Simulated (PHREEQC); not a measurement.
**Metal-bearing waste water**

A solution holds 0.016 mol NiSO4, 0.00051 mol CuCl2 and 0.3 mol NaHCO3 per kg of water, at 30 °C. Closed to the air; pH follows from the charge balance.

All values are PHREEQC results (ion-association model, wateq4f.dat), not measurements.

**Question.** Give the saturation index SI = log(IAP/K) of Tenorite (CuO), Ni(OH)2 (Ni(OH)2), Halite (NaCl), Nahcolite (NaHCO3), before anything precipitates. Which could form?

**Answer.** Tenorite +0.52; Ni(OH)2 -1.87; Halite -5.45; Nahcolite -0.97. Supersaturated: Tenorite. (pH 7.14.)

The database's nickel carbonate constants are estimates that later reviews lower a good deal.
